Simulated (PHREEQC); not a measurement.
0.69 g of hydrous ferric oxide (600 m²/g; 0.2 weak and 0.005 strong sites per Fe, Dzombak-Morel constants, diffuse double layer) in 1 kg of water with 0.001 mol/kgw of an inert sodium salt and 0.00048 mol CdCl2 and 2.3e-06 mol SrCl2, at 25 °C; the pH is set by adding NaOH or the inert anion's acid. O2 is buffered at 0.21 atm. No CO2 enters from the air. Nothing may precipitate in this run.

Base run: PHREEQC, ion-association model, wateq4f.dat. Each further column changes one thing. The table gives Cd sorbed (%).

| pH | base | no electrostatic term (-no_edl) | background salt from 0.001 to 0.0001 mol/kgw | oxide from 0.69 to 3.4 g/kgw | 0.00018 mol/kgw CuSO4 added |
|---|---|---|---|---|---|
| 4 | 0.0 | 0.0 | 0.0 | 0.1 | 0.0 |
| 4.67 | 0.3 | 0.8 | 0.3 | 1.4 | 0.1 |
| 5.33 | 2.7 | 5.9 | 2.6 | 12.5 | 0.4 |
| 6.67 | 20.8 | 56.3 | 20.9 | 67.8 | 19.5 |
| 7.33 | 60.9 | 92.9 | 61.0 | 96.3 | 53.3 |
| 8 | 92.5 | 98.9 | 92.6 | 99.8 | 83.7 |
| 8.67 | 99.5 | 99.7 | 99.5 | 100.0 | 97.5 |
| 9.33 | 100.0 | 99.8 | 100.0 | 100.0 | 99.8 |
| 10.67 | 100.0 | 98.7 | 100.0 | 100.0 | 100.0 |
| 11.33 | 100.0 | 85.1 | 100.0 | 100.0 | 100.0 |
| 12 | 100.0 | 28.9 | 100.0 | 100.0 | 100.0 |

 In at least one series the solution becomes supersaturated in solids that the run did not let form, among them Cd(OH)2. The database's constant for dissolved Cu(OH)2 is higher than later reviews accept.
